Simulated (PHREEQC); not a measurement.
Part of a PHREEQC output (ion-association model, phreeqc.dat) (species under 1e-09 mol/kgw left out):

```
Initial solution 1.

-----------------------------Solution composition------------------------------

	Elements           Molality       Moles

	Cl                1.640e-02   1.640e-02
	Cu(2)             8.200e-03   8.200e-03
	S(6)              6.600e-02   6.600e-02

----------------------------Description of solution----------------------------

                                       pH  =   1.175      Charge balance
                                       pe  =   4.000
    Specific Conductance (µS/cm,  35°C)  = 35319
                        Density (g/cm³)  =   0.99910
                               Volume (L)  =   1.00848
                        Activity of water  =   0.997
                 Ionic strength (mol/kgw)  =   1.128e-01
                       Mass of water (kg)  =   1.000e+00
                 Total alkalinity (eq/kg)  =  -1.320e-01
                       Temperature (°C)  =  35.00
                  Electrical balance (eq)  =   7.838e-14
 Percent error, 100*(Cat-|An|)/(Cat+|An|)  =   0.00
                               Iterations  =   9
                                  Total H  = 1.111444e+02
                                  Total O  = 5.577022e+01

----------------------------Distribution of species----------------------------

                                               Log       Log       Log    mole V
   Species          Molality    Activity  Molality  Activity     Gamma  cm³/mol

   H+              8.173e-02   6.685e-02    -1.088    -1.175    -0.087      0.00
   H2O             5.551e+01   9.971e-01     1.744    -0.001     0.000     18.12
Cl            1.640e-02
   Cl-             1.624e-02   1.225e-02    -1.789    -1.912    -0.122     18.56
   CuCl+           1.548e-04   1.172e-04    -3.810    -3.931    -0.121     -1.24
   CuCl2           8.346e-07   8.566e-07    -6.079    -6.067     0.011     41.14
Cu(2)         8.200e-03
   Cu+2            5.807e-03   2.213e-03    -2.236    -2.655    -0.419    -26.00
   CuSO4           2.238e-03   2.296e-03    -2.650    -2.639     0.011     14.18
   CuCl+           1.548e-04   1.172e-04    -3.810    -3.931    -0.121     -1.24
   CuCl2           8.346e-07   8.566e-07    -6.079    -6.067     0.011     41.14
S(6)          6.600e-02
   HSO4-           5.027e-02   3.875e-02    -1.299    -1.412    -0.113     41.12
   SO4-2           1.350e-02   4.753e-03    -1.870    -2.323    -0.453     16.74
   CuSO4           2.238e-03   2.296e-03    -2.650    -2.639     0.011     14.18

------------------------------Saturation indices-------------------------------

  Phase               SI** log IAP   log K(308 K,   1 atm)

  H2(g)           -10.42    -13.54   -3.12  H2
  H2O(g)           -1.26     -0.00    1.26  H2O
  O2(g)           -59.22    -62.18   -2.96  O2

**For a gas, SI = log10(fugacity). Fugacity = pressure * phi / 1 atm.
  For ideal gases, phi = 1.
```

Question: What share of the Cu does its main species hold, and what mean charge does dissolved Cu carry?

Answer: Cu+2 holds 71 % of the Cu; over all its species the charge per Cu is 1.44.

This is a speciation only: nothing precipitates in the calculation. Rows of some solids may be left out of the saturation table. The pe isn't typed and stays at its default of 4, so the indices of metals, sulfur and redox gases mean little. Solids whose constants lack an enthalpy keep their 25 °C log K in the table.
